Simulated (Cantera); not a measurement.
Feed: 1 mol SiC, 0.025 mol CO2, 1.2 mol N2, held at 1400 K and 280000 Pa.

Equilibrium computed with Cantera from the NASA thermochemical tables; the gas is ideal and each condensed phase is pure. Candidate condensed phases: C, Si, SiC, SiO2, Si2N2O, Si3N4; 34 gas species. N2 is the only nitrogen source here; it is nearly inert below about 1500 K, so the nitride shown seldom forms there in practice. Mutual solubility and eutectic melting of coexisting phases are not modelled. Rates play no part.

Base state: N2 1.000 (mole fractions); condensed: C(graphite) + Si2N2O(s) + Si3N4(s).

### Question
What changes in the equilibrium state with this change: CO2 from 0.025 to 1.4 mol?

### Answer
```
species               before     after
-------------------  -------  --------
N2                     1.000     0.600
CO                   6.87e-6     0.399
CO2                    <1e-9  0.000764
C(graphite), mol        1.02      1.60
Si2N2O(s), mol        0.0500         0
Si3N4(s), mol          0.300         0
SiO2(β-quartz), mol        0      1.00
```
The tables hold silica as quartz up to 1696 K and as liquid above; real silica turns to tridymite and cristobalite and melts near 1996 K.
